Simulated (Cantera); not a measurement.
Charge: 1 mol SiC, 1.5 mol CO2, 5.4 mol N2, equilibrated at 1.00 Torr.

Method: chemical equilibrium by Gibbs-energy minimisation in Cantera with the NASA 1993 tables (ideal gas, pure condensed phases). Candidate condensed phases: C, Si, SiC, SiO2, Si2N2O, Si3N4; 34 gas species. Mutual solubility and eutectic melting of coexisting phases are not modelled. The tables' values for SiN are old estimates; treat these amounts as uncertain. Equilibrium is a limit: real reactors are often held back by kinetics, nucleation or transport.

x: gas mole fraction; n: condensed amount in mol.

```
T (K)   x N2   x CO    x SiO        x Si      x Si2C  n SiC(s)  n Si2N2O(s)
-----  -----  -----  -------  ----------  ----------  --------  -----------
1550   0.660  0.330  0.00958     7.63e-7     1.70e-9    0.0239        0.452
1600   0.655  0.311   0.0337     4.70e-6     1.49e-8    0.0870        0.326
1650   0.643  0.268   0.0893  (withheld)  (withheld)     0.250            0
1700   0.643  0.268   0.0892     6.81e-5     4.11e-7     0.250            0
1750   0.643  0.268   0.0892    0.000179     1.44e-6     0.249            0
1800   0.643  0.268   0.0890    0.000444     4.71e-6     0.248            0
1850   0.642  0.268   0.0886     0.00105     1.44e-5     0.245            0
1900   0.641  0.268   0.0878  (withheld)  (withheld)     0.239            0
1950   0.639  0.269   0.0862     0.00504    0.000111     0.227            0
2000   0.636  0.270   0.0830      0.0103    0.000282     0.202            0
2050   0.629  0.273   0.0770      0.0198    0.000667     0.154            0
```

Task: Fill in the missing entries.

Result: 
- 1900, x Si: 0.00235
- 1900, x Si2C: 4.13e-5
- 1650, x Si: 2.45e-5
- 1650, x Si2C: 1.08e-7
